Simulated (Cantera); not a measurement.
A perfectly stirred reactor is fed with C₂H₄ : O₂ : N₂ = 0.018 : 0.024 : 1 (molar parts), at 5.00 bar; it is held at 1400 K, and followed from long to short residence time.

Computed with Cantera and GRI-Mech 3.0 (53 species, 325 reactions). GRI-Mech 3.0 was tuned for natural gas; its chemistry of ethylene as a main component is partial and can be far from experiment. The temperature is held fixed by assumption; the heat of reaction is taken as removed at once.

What does this change do: pressure from 5.00 bar to 8.90 bar?


```csv
quantity,before,after
x(C₂H₄) at τ = 17.0 s,0.000215,0.000308
x(O₂) at τ = 17.0 s,6.99e-5,5.04e-5
x(HO₂) at τ = 17.0 s,8.05e-9,6.54e-9
x(CH₂CO) at τ = 17.0 s,5.52e-6,4.53e-6
x(CH₃) at τ = 17.0 s,1.86e-6,1.36e-6
x(C₂H₄) at τ = 0.210 s,0.000592,0.000694
x(O₂) at τ = 0.210 s,0.000637,0.000527
x(HO₂) at τ = 0.210 s,2.98e-7,2.88e-7
x(CH₂CO) at τ = 0.210 s,6.46e-5,6.94e-5
x(CH₃) at τ = 0.210 s,9.77e-6,6.84e-6
```

What does this change do: temperature 1400 to 1275 K?


```json
[
 {"quantity": "x(C₂H₄) at τ = 17.0 s", "before": "0.000215", "after": "0.000620"},
 {"quantity": "x(O₂) at τ = 17.0 s", "before": "6.99e-5", "after": "0.000121"},
 {"quantity": "x(HO₂) at τ = 17.0 s", "before": "8.05e-9", "after": "1.88e-8"},
 {"quantity": "x(CH₂CO) at τ = 17.0 s", "before": "5.52e-6", "after": "1.84e-5"},
 {"quantity": "x(CH₃) at τ = 17.0 s", "before": "1.86e-6", "after": "1.14e-6"},
 {"quantity": "x(C₂H₄) at τ = 0.210 s", "before": "0.000592", "after": "0.00143"},
 {"quantity": "x(O₂) at τ = 0.210 s", "before": "0.000637", "after": "0.000922"},
 {"quantity": "x(HO₂) at τ = 0.210 s", "before": "2.98e-7", "after": "6.37e-7"},
 {"quantity": "x(CH₂CO) at τ = 0.210 s", "before": "6.46e-5", "after": "0.000122"},
 {"quantity": "x(CH₃) at τ = 0.210 s", "before": "9.77e-6", "after": "7.45e-6"}
]
```
